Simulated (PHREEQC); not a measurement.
Part of a PHREEQC output (ion-association model, wateq4f.dat) (species under 1e-09 mol/kgw left out):

```
Initial solution 1.

-----------------------------Solution composition------------------------------

	Elements           Molality       Moles

	Ag                3.800e-02   3.800e-02
	C(4)              4.034e-04   4.034e-04  Equilibrium with CO2(g)
	Cl                1.500e-04   1.500e-04
	N(5)              3.800e-02   3.800e-02
	Na                1.500e-04   1.500e-04

----------------------------Description of solution----------------------------

                                       pH  =   4.889      Charge balance
                                       pe  =   4.000
                        Activity of water  =   0.999
                 Ionic strength (mol/kgw)  =   3.752e-02
                       Mass of water (kg)  =   1.000e+00
                 Total alkalinity (eq/kg)  =  -1.066e-16
                       Total CO2 (mol/kg)  =   4.034e-04
                       Temperature (°C)  =  20.00
                  Electrical balance (eq)  =   9.529e-17
 Percent error, 100*(Cat-|An|)/(Cat+|An|)  =   0.00
                               Iterations  =   7
                                  Total H  = 1.110125e+02
                                  Total O  = 5.562104e+01

----------------------------Distribution of species----------------------------

                                               Log       Log       Log    mole V
   Species          Molality    Activity  Molality  Activity     Gamma  cm³/mol

   H+              1.490e-05   1.290e-05    -4.827    -4.889    -0.062      0.00
   H2O             5.551e+01   9.987e-01     1.744    -0.001     0.000     18.05
Ag            3.800e-02
   Ag+             3.736e-02   3.133e-02    -1.428    -1.504    -0.076     (0)
   AgNO3           4.944e-04   4.987e-04    -3.306    -3.302     0.004     (0)
   AgCl            1.471e-04   1.484e-04    -3.832    -3.829     0.004     (0)
   AgCl2-          4.317e-08   3.620e-08    -7.365    -7.441    -0.076     (0)
   AgOH            2.404e-09   2.425e-09    -8.619    -8.615     0.004     (0)
C(4)          4.034e-04
   CO2             3.885e-04   3.919e-04    -3.411    -3.407     0.004     (0)
   HCO3-           1.489e-05   1.259e-05    -4.827    -4.900    -0.073     (0)
Cl            1.500e-04
   AgCl            1.471e-04   1.484e-04    -3.832    -3.829     0.004     (0)
   Cl-             2.828e-06   2.354e-06    -5.549    -5.628    -0.080     (0)
   AgCl2-          4.317e-08   3.620e-08    -7.365    -7.441    -0.076     (0)
N(5)          3.800e-02
   NO3-            3.751e-02   3.103e-02    -1.426    -1.508    -0.082     (0)
   AgNO3           4.944e-04   4.987e-04    -3.306    -3.302     0.004     (0)
Na            1.500e-04
   Na+             1.500e-04   1.261e-04    -3.824    -3.899    -0.075     (0)

------------------------------Saturation indices-------------------------------

  Phase               SI** log IAP   log K(293 K,   1 atm)

  Ag2CO3           -2.21    -13.39  -11.19  Ag2CO3
  Ag2O             -5.94      6.77   12.71  Ag2O
  AgMetal           8.32     -5.50  -13.83  Ag
  Cerargyrite       2.81     -7.13   -9.95  AgCl
  CO2(g)           -2.00     -3.41   -1.41  CO2
  H2(g)           -17.78    -20.91   -3.13  H2
  H2O(g)           -1.64     -0.00    1.64  H2O
  Halite          -11.10     -9.53    1.57  NaCl
  Nahcolite        -8.20     -8.80   -0.59  NaHCO3
  Natron          -16.68    -18.19   -1.51  Na2CO3:10H2O
  O2(g)           -49.35    -52.21   -2.85  O2
  Thermonatrite   -18.35    -18.19    0.16  Na2CO3:H2O
  Trona           -26.42    -26.99   -0.57  NaHCO3:Na2CO3:2H2O

**For a gas, SI = log10(fugacity). Fugacity = pressure * phi / 1 atm.
  For ideal gases, phi = 1.
```

### Question
What share of the C does its main species hold, and what mean charge does dissolved C carry?

### Answer
CO2 holds 96 % of the C; over all its species the charge per C is -0.04.

No solid was allowed to form. Examples of supersaturated solids here: Cerargyrite. Others may be too. Species that the database lacks are ignored. Rows of some solids may be left out of the saturation table. The pe isn't typed and stays at its default of 4, so the indices of metals, sulfur and redox gases mean little.
